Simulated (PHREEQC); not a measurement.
## Metal-bearing waste water: speciation

Make-up at 90 °C: 0.015 mol CuSO4, 0.0002 mol MgSO4 and 8.7e-05 mol NaF per kg of water. Closed to the air; pH follows from the charge balance.

Equilibrium calculation in PHREEQC: ion-association model, wateq4f.dat.

Question: Give the saturation index SI = log(IAP/K) of CuF2:2H2O (CuF2:2H2O), Chalcanthite (CuSO4:5H2O), Tenorite (CuO), before anything precipitates. Which could form?

Answer: CuF2:2H2O -5.92; Chalcanthite -2.28; Tenorite +0.52. Supersaturated: Tenorite. (pH 4.25.)

At this temperature some constants are extrapolated from 25 °C, and those without enthalpy data are left unchanged.

A positive SI says that a solid can form, not how fast.
